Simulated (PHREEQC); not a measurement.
A solution holds 1.2 mmol/kgw K2SO4, 0.4 mmol/kgw BaBr2 and 0.21 mmol/kgw MgBr2, at 25 °C. Closed to the air; pH follows from the charge balance.

Model: Pitzer model, pitzer.dat, run in PHREEQC.

Precipitation was switched off in this run.

### Question
Predict the specific conductance.

### Answer
specific conductance 493 µS/cm.

Saturation is exceeded, for instance for Barite; the values hold only as long as no solid forms.
